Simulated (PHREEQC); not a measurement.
Make-up at 20 °C: 0.037 mol HF, 0.00019 mol NaF, 0.0012 mol H2SiF6 and 0.0087 mol HCl per kg of water. Closed to the air; pH follows from the charge balance.

Equilibrium calculation in PHREEQC: ion-association model, wateq4f.dat.

Give the saturation index SI = log(IAP/K) of Chalcedony (SiO2), Quartz (SiO2), before anything precipitates. Which could form?

Chalcedony -5.74; Quartz -5.29. All of them are undersaturated. (pH 1.93.)

wateq4f.dat counts part of the HF as a dimer, H2F2, which phreeqc.dat doesn't know; its constant is uncertain. SiF6-2 is the database's only silicon fluoride.

A positive SI says that a solid can form, not how fast.
